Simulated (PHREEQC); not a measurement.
NH3 is added in steps, without added water, to 1 kg of water holding 95 mmol/kgw HF, 1.1 mmol/kgw KF, 0.16 mmol/kgw (NH4)2SiF6 and 36 mmol/kgw H2SO4, at 4.6 °C. Oxygen is held at 0.21 atm. No CO2 enters from the air. Only these solids could form: Quartz.

Base run: PHREEQC, ion-association model, phreeqc.dat. Each further column changes one thing. The table gives HF (mol/kgw).

```csv
NH3 added (mol),base,temperature from 4.6 to 35 °C,temperature from 4.6 to 20 °C,KF replaced by KHF2 at the same molality,no solid may form
0,0.0921,0.0932,0.0927,0.0932,0.0921
0.02625,0.0900,0.0912,0.0906,0.0910,0.0900
0.04594,0.0867,0.0881,0.0874,0.0877,0.0867
0.07219,0.0771,0.0780,0.0776,0.0780,0.0771
0.09187,0.0637,0.0637,0.0637,0.0646,0.0637
0.1181,0.0410,0.0401,0.0404,0.0419,0.0410
0.1378,0.0236,0.0227,0.0231,0.0245,0.0236
0.1641,0.00224,0.00211,0.00216,0.00308,0.00224
0.1837,5.54e-8,8.56e-7,2.34e-7,6.05e-8,5.55e-8
0.21,2.11e-8,3.26e-7,8.89e-8,2.20e-8,2.11e-8
```

At this temperature some constants are extrapolated from 25 °C, and those without enthalpy data are left unchanged. SiF6-2 is the database's only silicon fluoride. In at least one series the solution becomes supersaturated in solids that the run did not let form, among them Quartz.
